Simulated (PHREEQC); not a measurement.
Make-up at 20 °C: 1.3 mol NaBr, 0.0015 mol Na2B4O7 and 4.1 mol KBr per kg of water. Closed to the air; pH follows from the charge balance.

Model: Pitzer model, pitzer.dat, run in PHREEQC.

```csv
quantity,before,after
pH,9.53,9.23
B(OH)3 (mol/kgw),0.00304,0.00302
"SI of Boric_acid,s (B(OH)3)",-3.10,-2.85
SI of NaBO2:4H2O (NaBO2:4H2O),-3.30,-3.33
```

Q: Name the change that produced these shifts.
A) NaBr left out
B) NaBr from 1.3 to 1.43 mol/kgw
C) 0.02 mol/kgw Ca(OH)2 added
D) KBr from 4.1 to 2.05 mol/kgw
E) diluted 10-fold with water

A: D, KBr from 4.1 to 2.05 mol/kgw

This is a speciation only: nothing precipitates in the calculation. In brines, pH and single-ion activities rest on the MacInnes convention.
